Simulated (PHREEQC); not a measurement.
PHREEQC input (ion-association model, phreeqc.dat):

```
SOLUTION 1
  temp 20
  units mol/kgw
  pH 7 charge
  K 0.104
  P 0.092
END
```

Output (species under 1e-08 mol/kgw left out):

```
Initial solution 1.

-----------------------------Solution composition------------------------------

	Elements           Molality       Moles

	K                 1.040e-01   1.040e-01
	P                 9.200e-02   9.200e-02

----------------------------Description of solution----------------------------

                                       pH  =   6.033      Charge balance
                                       pe  =   4.000
    Specific Conductance (µS/cm,  20°C)  = 8154
                        Density (g/cm³)  =   1.00738
                               Volume (L)  =   1.00555
                        Activity of water  =   0.997
                 Ionic strength (mol/kgw)  =   1.144e-01
                       Mass of water (kg)  =   1.000e+00
                 Total alkalinity (eq/kg)  =   1.200e-02
                       Temperature (°C)  =  20.00
                  Electrical balance (eq)  =  -4.901e-11
 Percent error, 100*(Cat-|An|)/(Cat+|An|)  =  -0.00
                               Iterations  =   7
                                  Total H  = 1.111844e+02
                                  Total O  = 5.587422e+01

----------------------------Distribution of species----------------------------

                                               Log       Log       Log    mole V
   Species          Molality    Activity  Molality  Activity     Gamma  cm³/mol

   H+              1.129e-06   9.269e-07    -5.947    -6.033    -0.086      0.00
   H2O             5.551e+01   9.967e-01     1.744    -0.001     0.000     18.05
K             1.040e-01
   K+              1.032e-01   7.801e-02    -0.986    -1.108    -0.122      9.08
   KHPO4-          7.921e-04   6.191e-04    -3.101    -3.208    -0.107     38.89
P             9.200e-02
   H2PO4-          7.998e-02   6.251e-02    -1.097    -1.204    -0.107     33.72
   HPO4-2          1.122e-02   4.070e-03    -1.950    -2.390    -0.440      7.96
   KHPO4-          7.921e-04   6.191e-04    -3.101    -3.208    -0.107     38.89
   H3PO4           7.820e-06   8.029e-06    -5.107    -5.095     0.011     47.12
   PO4-3           2.085e-08   1.788e-09    -7.681    -8.748    -1.067    -20.43

------------------------------Saturation indices-------------------------------

  Phase               SI** log IAP   log K(293 K,   1 atm)

  H2(g)           -20.11    -23.19   -3.09  H2
  H2O(g)           -1.64     -0.00    1.63  H2O
  O2(g)           -44.78    -47.64   -2.85  O2

**For a gas, SI = log10(fugacity). Fugacity = pressure * phi / 1 atm.
  For ideal gases, phi = 1.
```

This is a speciation only: nothing precipitates in the calculation. Complexes and solids missing from the database can't appear. Rows of some solids may be left out of the saturation table. The pe isn't typed and stays at its default of 4, so the indices of metals, sulfur and redox gases mean little.
